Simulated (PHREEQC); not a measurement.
PHREEQC input (ion-association model, wateq4f.dat):

```
SOLUTION 1
  temp 25
  units mol/kgw
  pH 7 charge
  F 0.720166
  N(-3) 8.3e-05
  Si 0.1
END
```

Output (species under 1e-12 mol/kgw left out):

```
Initial solution 1.

-----------------------------Solution composition------------------------------

	Elements           Molality       Moles

	F                 7.202e-01   7.202e-01
	N(-3)             8.300e-05   8.300e-05
	Si                1.000e-01   1.000e-01

----------------------------Description of solution----------------------------

                                       pH  =   0.804      Charge balance
                                       pe  =   4.000
                        Activity of water  =   0.993
                 Ionic strength (mol/kgw)  =   3.007e-01
                       Mass of water (kg)  =   1.000e+00
                 Total alkalinity (eq/kg)  =  -7.201e-01
                       Temperature (°C)  =  25.00
                  Electrical balance (eq)  =  -9.246e-12
 Percent error, 100*(Cat-|An|)/(Cat+|An|)  =  -0.00
                               Iterations  =  13
                                  Total H  = 1.113328e+02
                                  Total O  = 5.550622e+01

----------------------------Distribution of species----------------------------

                                               Log       Log       Log    mole V
   Species          Molality    Activity  Molality  Activity     Gamma  cm³/mol

   H+              2.007e-01   1.569e-01    -0.698    -0.804    -0.107      0.00
   H2O             5.551e+01   9.932e-01     1.744    -0.003     0.000     18.07
F             7.202e-01
   SiF6-2          1.000e-01   2.579e-02    -1.000    -1.589    -0.589     (0)
   HF              8.183e-02   8.770e-02    -1.087    -1.057     0.030     (0)
   H2F2            1.870e-02   2.004e-02    -1.728    -1.698     0.030     (0)
   F-              5.531e-04   3.726e-04    -3.257    -3.429    -0.172     (0)
   HF2-            1.861e-04   1.254e-04    -3.730    -3.902    -0.172     (0)
N(-3)         8.300e-05
   NH4+            8.300e-05   6.088e-05    -4.081    -4.216    -0.135     (0)
Si            1.000e-01
   SiF6-2          1.000e-01   2.579e-02    -1.000    -1.589    -0.589     (0)
   H4SiO4          9.526e-09   1.021e-08    -8.021    -7.991     0.030     (0)

------------------------------Saturation indices-------------------------------

  Phase               SI** log IAP   log K(298 K,   1 atm)

  Chalcedony       -4.43     -7.99   -3.55  SiO2
  Cristobalite     -4.40     -7.99   -3.59  SiO2
  H2(g)            -9.61    -12.76   -3.15  H2
  H2O(g)           -1.51     -0.00    1.51  H2O
  NH3(g)          -14.43    -12.66    1.77  NH3
  O2(g)           -63.98    -66.87   -2.89  O2
  Quartz           -4.00     -7.99   -3.98  SiO2
  Silicagel        -4.97     -7.99   -3.02  SiO2
  SiO2(a)          -5.27     -7.99   -2.71  SiO2

**For a gas, SI = log10(fugacity). Fugacity = pressure * phi / 1 atm.
  For ideal gases, phi = 1.
```

No solid was allowed to form. wateq4f.dat counts part of the HF as a dimer, H2F2, which phreeqc.dat doesn't know; its constant is uncertain. SiF6-2 is the database's only silicon fluoride. Rows of some solids may be left out of the saturation table. The pe isn't typed and stays at its default of 4, so the indices of metals, sulfur and redox gases mean little.
